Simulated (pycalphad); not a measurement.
Source of the numbers: pycalphad with the COST 507 light-alloy database (1999); pressure 1 atm. The data set is of 1999 and partly superseded. Phase fractions are per mole of atoms. Diffusion is slow at the low end, where real alloys seldom reach equilibrium.

Q: Give the equilibrium state of Hf-58B (at.%) at 2877 °C.

A: B2M, fraction 0.656, with 66.7 B at.%; LIQUID, fraction 0.344, with 41.5 B at.%.

Q: Give the equilibrium state of Hf-58B (at.%) at 477 °C.

A: 
```
T = 750.00 K, P = 101325 Pa, N = 1 mol of atoms
G = -111505 J/mol, H = -82576 J/mol, S = 38.57 J/(mol K)  (SER reference)
chemical potentials (J/mol): Hf -40371, B -163016
phase             fraction      x(Hf)       x(B)
BM                  0.5200     0.5000     0.5000
B2M                 0.4800     0.3333     0.6667
```

Database names, with the compositions (at.%) that they take in these runs: B2M: B 67 Hf 33; BM: Hf 50 B 50.
